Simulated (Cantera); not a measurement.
Feed: 1 mol Si, 0.65 mol Br2, held at 1100 K and 0.133 bar.

Method: chemical equilibrium by Gibbs-energy minimisation in Cantera with the NASA 1993 tables (ideal gas, pure condensed phases). Candidate condensed phases: Br2, Si; 9 gas species. The tables' values for SiBr3 are old estimates; treat these amounts as uncertain. The numbers say what is thermodynamically allowed, not how fast it happens.

Base state: SiBr4 0.962, SiBr2 0.0243, SiBr3 0.0138 (mole fractions); condensed: Si(s).

Task: What changes in the equilibrium state with this change: temperature from 1100 K to 450 K?

Result: 
```json
[
 {"species": "SiBr4", "before": "0.962", "after": "1.00"},
 {"species": "SiBr2", "before": "0.0243", "after": "<1e-9"},
 {"species": "SiBr3", "before": "0.0138", "after": "<1e-9"},
 {"species": "Si(s), mol", "before": "0.670", "after": "0.675"}
]
```

Task: What changes in the equilibrium state with this change: Br2 from 0.65 to 9.4 mol?

Result: 
```csv
species,before,after
Br2,2.62e-8,0.841
SiBr4,0.962,0.117
Br,7.44e-6,0.0421
SiBr2,0.0243,<1e-9
SiBr3,0.0138,2.96e-7
"Si(s), mol",0.670,0
```
